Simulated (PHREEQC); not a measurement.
PHREEQC input (ion-association model, wateq4f.dat):

```
SOLUTION 1
  temp 25
  units mol/kgw
  pH 7 charge
  Cl 0.21
  Fe(3) 0.07
  Se(6) 0.037
  Na 0.074
END
```

Output (species under 1e-10 mol/kgw left out):

```
Initial solution 1.

-----------------------------Solution composition------------------------------

	Elements           Molality       Moles

	Cl                2.100e-01   2.100e-01
	Fe(3)             7.000e-02   7.000e-02
	Na                7.400e-02   7.400e-02
	Se(6)             3.700e-02   3.700e-02

----------------------------Description of solution----------------------------

                                       pH  =   1.986      Charge balance
                                       pe  =   4.000
                        Activity of water  =   0.994
                 Ionic strength (mol/kgw)  =   4.039e-01
                       Mass of water (kg)  =   1.000e+00
                 Total alkalinity (eq/kg)  =  -1.400e-01
                       Temperature (°C)  =  25.00
                  Electrical balance (eq)  =  -2.099e-11
 Percent error, 100*(Cat-|An|)/(Cat+|An|)  =  -0.00
                               Iterations  =  11
                                  Total H  = 1.110507e+02
                                  Total O  = 5.567335e+01

----------------------------Distribution of species----------------------------

                                               Log       Log       Log    mole V
   Species          Molality    Activity  Molality  Activity     Gamma  cm³/mol

   H+              1.338e-02   1.032e-02    -1.874    -1.986    -0.113      0.00
   H2O             5.551e+01   9.939e-01     1.744    -0.003     0.000     18.07
Cl            2.100e-01
   Cl-             1.731e-01   1.140e-01    -0.762    -0.943    -0.181     (0)
   FeCl+2          2.780e-02   6.452e-03    -1.556    -2.190    -0.634     (0)
   FeCl2+          4.499e-03   3.286e-03    -2.347    -2.483    -0.136     (0)
   FeCl3           3.415e-05   3.748e-05    -4.467    -4.426     0.040     (0)
Fe(3)         7.000e-02
   FeCl+2          2.780e-02   6.452e-03    -1.556    -2.190    -0.634     (0)
   Fe+3            1.932e-02   1.873e-03    -1.714    -2.727    -1.013     (0)
   Fe2(OH)2+4      5.550e-03   3.649e-05    -2.256    -4.438    -2.182     (0)
   FeOH+2          5.017e-03   1.164e-03    -2.300    -2.934    -0.634     (0)
   FeCl2+          4.499e-03   3.286e-03    -2.347    -2.483    -0.136     (0)
   Fe3(OH)4+5      7.266e-04   2.829e-07    -3.139    -6.548    -3.410     (0)
   Fe(OH)2+        5.271e-05   3.711e-05    -4.278    -4.430    -0.152     (0)
   FeCl3           3.415e-05   3.748e-05    -4.467    -4.426     0.040     (0)
   Fe(OH)3         4.194e-10   4.603e-10    -9.377    -9.337     0.040     (0)
Na            7.400e-02
   Na+             7.400e-02   5.283e-02    -1.131    -1.277    -0.146     (0)
Se(6)         3.700e-02
   SeO4-2          3.125e-02   8.899e-03    -1.505    -2.051    -0.546     (0)
   HSeO4-          5.749e-03   4.199e-03    -2.240    -2.377    -0.136     (0)

------------------------------Saturation indices-------------------------------

  Phase               SI** log IAP   log K(298 K,   1 atm)

  Fe(OH)2.7Cl.3     5.39      2.35   -3.04  Fe(OH)2.7Cl0.3
  Fe(OH)3(a)       -1.67      3.22    4.89  Fe(OH)3
  Goethite          4.23      3.23   -1.00  FeOOH
  H2(g)           -11.97    -15.12   -3.15  H2
  H2O(g)           -1.51     -0.00    1.51  H2O
  Halite           -3.80     -2.22    1.58  NaCl
  Hematite         10.46      6.45   -4.01  Fe2O3
  Maghemite         0.07      6.45    6.39  Fe2O3
  O2(g)           -59.25    -62.14   -2.89  O2

**For a gas, SI = log10(fugacity). Fugacity = pressure * phi / 1 atm.
  For ideal gases, phi = 1.
```

No solid was allowed to form. The solution is supersaturated, for example in Hematite (slow to form), Goethite (slow to form), so a real one may precipitate; this is no full list. Rows of some solids may be left out of the saturation table. The pe isn't typed and stays at its default of 4, so the indices of metals, sulfur and redox gases mean little.
